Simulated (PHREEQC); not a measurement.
## Brine (model solution)

Dissolve 5.8 mol LiCl, 0.0048 mol Na2B4O7 and 1.2 mol MgCl2 per kg of water at 20 °C and 10 atm. Closed to the air; pH follows from the charge balance.

All values are PHREEQC results (Pitzer model, pitzer.dat), not measurements.

Each row changes one thing in this solution. Precipitation was switched off in this run.

```tsv
case	pH	B(OH)3 (mol/kgw)	MgB(OH)4+ (mol/kgw)	B(OH)4- (mol/kgw)	MgOH+ (mol/kgw)	B3O3(OH)4- (mol/kgw)	SI of Boric_acid,s (B(OH)3)	SI of Halite (NaCl)
as made	6.12	0.00957	0.00753	0.00178	0.000157	5.45e-5	-1.34	-1.75
MgCl2 from 1.2 to 2.4 mol/kgw	5.04	0.00973	0.00869	0.000529	0.000280	4.95e-5	-1.14	-1.09
diluted 5-fold with water	8.22	0.00194	0.000702	0.00120	1.41e-5	2.77e-7	-2.55	___
Na2B4O7 from 0.0048 to 0.00432 mol/kgw	6.11	0.00867	0.00679	0.00161	0.000156	___	-1.38	-1.80
MgCl2 from 1.2 to 0.24 mol/kgw	7.12	0.00926	0.00343	0.00583	4.33e-5	8.74e-5	-1.50	-2.28
LiCl left out	7.62	0.00959	0.00639	0.00315	3.51e-5	1.88e-5	___	-3.39
```

Question: What belongs in the gaps?

Answer: 
- diluted 5-fold with water, SI of Halite (NaCl): -4.33
- Na2B4O7 from 0.0048 to 0.00432 mol/kgw, B3O3(OH)4- (mol/kgw): 4.02e-5
- LiCl left out, SI of Boric_acid,s (B(OH)3): -1.79

Complexes and solids missing from the database can't appear. In brines, pH and single-ion activities rest on the MacInnes convention.
